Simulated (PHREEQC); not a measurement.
# Silver or lead bath: speciation

Consider water at 25 °C and 10 atm with 0.19 mol Pb(NO3)2 and 0.0019 mol Na2SO4 per kg of water. Closed to the air; pH follows from the charge balance.

Computed with PHREEQC (ion-association model, phreeqc.dat).

Each row changes one thing in this solution. This is a speciation only: nothing precipitates in the calculation.

```csv
case,pH,ionic strength (mol/kgw),NO3- (mol/kgw),SO4-2 (mol/kgw),NaSO4- (mol/kgw),HSO4- (mol/kgw)
as made,4.18,0.377,0.283,0.000460,2.05e-6,9.21e-7
Na2SO4 from 0.0019 to 0.00038 mol/kgw,4.18,0.376,0.283,[?],[?],1.86e-7
diluted 100-fold with water,5.28,0.00558,0.00373,1.23e-5,1.71e-9,4.92e-9
Na2SO4 from 0.0019 to 0.00171 mol/kgw,4.18,0.377,0.283,[?],1.66e-6,8.29e-7
Pb(NO3)2 replaced by Sr(NO3)2 at the same molality,6.91,0.571,0.380,0.000739,2.86e-6,2.29e-9
Na2SO4 from 0.0019 to 0.00285 mol/kgw,4.18,0.378,0.284,0.000692,4.63e-6,1.37e-6
0.0029 mol/kgw Mg(NO3)2 added,4.18,0.384,0.289,0.000461,2.05e-6,9.09e-7
temperature from 25 to 55 °C,[?],0.384,0.287,0.000503,2.46e-6,2.00e-6
```

Q: Fill in the missing entries.

A: 
- Na2SO4 from 0.0019 to 0.00038 mol/kgw, SO4-2 (mol/kgw): 9.18e-5
- Na2SO4 from 0.0019 to 0.00038 mol/kgw, NaSO4- (mol/kgw): 8.21e-8
- Na2SO4 from 0.0019 to 0.00171 mol/kgw, SO4-2 (mol/kgw): 0.000414
- temperature from 25 to 55 °C, pH: 4.17

Some of these states are supersaturated (in Anglesite, Celestite, for instance). Constants without temperature data keep their 25 °C values here.
